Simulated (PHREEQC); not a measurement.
Part of a PHREEQC output (ion-association model, wateq4f.dat) (species under 1e-09 mol/kgw left out):

```
Initial solution 1.

-----------------------------Solution composition------------------------------

	Elements           Molality       Moles

	As(5)             1.180e-05   1.180e-05
	Ni                1.020e-02   1.020e-02
	S(6)              1.020e-02   1.020e-02

----------------------------Description of solution----------------------------

                                       pH  =   5.102      Charge balance
                                       pe  =   4.000
                        Activity of water  =   1.000
                 Ionic strength (mol/kgw)  =   2.968e-02
                       Mass of water (kg)  =   1.000e+00
                 Total alkalinity (eq/kg)  =  -1.180e-05
                       Temperature (°C)  =  16.00
                  Electrical balance (eq)  =   1.619e-13
 Percent error, 100*(Cat-|An|)/(Cat+|An|)  =   0.00
                               Iterations  =   6
                                  Total H  = 1.110125e+02
                                  Total O  = 5.554706e+01

----------------------------Distribution of species----------------------------

                                               Log       Log       Log    mole V
   Species          Molality    Activity  Molality  Activity     Gamma  cm³/mol

   H+              9.024e-06   7.906e-06    -5.045    -5.102    -0.057      0.00
   H2O             5.551e+01   9.997e-01     1.744    -0.000     0.000     18.04
As(5)         1.180e-05
   H2AsO4-         1.163e-05   9.911e-06    -4.934    -5.004    -0.069     (0)
   HAsO4-2         1.578e-07   8.329e-08    -6.802    -7.079    -0.278     (0)
   H3AsO4          1.421e-08   1.431e-08    -7.847    -7.844     0.003     (0)
Ni            1.020e-02
   Ni+2            7.419e-03   3.916e-03    -2.130    -2.407    -0.278     (0)
   NiSO4           2.779e-03   2.799e-03    -2.556    -2.553     0.003     (0)
   Ni(SO4)2-2      1.224e-06   6.462e-07    -5.912    -6.190    -0.278     (0)
   NiOH+           4.176e-08   3.560e-08    -7.379    -7.449    -0.069     (0)
S(6)          1.020e-02
   SO4-2           7.415e-03   3.970e-03    -2.130    -2.401    -0.271     (0)
   NiSO4           2.779e-03   2.799e-03    -2.556    -2.553     0.003     (0)
   HSO4-           2.962e-06   2.526e-06    -5.528    -5.598    -0.069     (0)
   Ni(SO4)2-2      1.224e-06   6.462e-07    -5.912    -6.190    -0.278     (0)

------------------------------Saturation indices-------------------------------

  Phase               SI** log IAP   log K(289 K,   1 atm)

  As2O5(cr)       -24.09    -15.69    8.40  As2O5
  Bunsenite        -5.20      7.80   13.00  NiO
  H2(g)           -18.20    -21.31   -3.11  H2
  H2O(g)           -1.75     -0.00    1.75  H2O
  Morenosite       -2.38     -4.81   -2.43  NiSO4:7H2O
  Ni(OH)2          -2.31      7.80   10.11  Ni(OH)2
  Ni3(AsO4)2:8H2O  -9.16    -34.68  -25.51  Ni3(AsO4)2:8H2O
  Ni4(OH)6SO4     -13.42     18.58   32.00  Ni4(OH)6SO4
  O2(g)           -49.93    -52.75   -2.82  O2
  Retgersite       -2.74     -4.81   -2.07  NiSO4:6H2O

**For a gas, SI = log10(fugacity). Fugacity = pressure * phi / 1 atm.
  For ideal gases, phi = 1.
```

Q: What share of the S does its main species hold, and what mean charge does dissolved S carry?

A: SO4-2 holds 73 % of the S; over all its species the charge per S is -1.45.

No solid was allowed to form. In wateq4f.dat the enthalpy of Ni(OH)2 has the wrong sign, so its saturation index can't be trusted away from 25 °C. The database has no arsenate complexes of Ni. Rows of some solids may be left out of the saturation table. The pe isn't typed and stays at its default of 4, so the indices of metals, sulfur and redox gases mean little. Solids whose constants lack an enthalpy keep their 25 °C log K in the table.
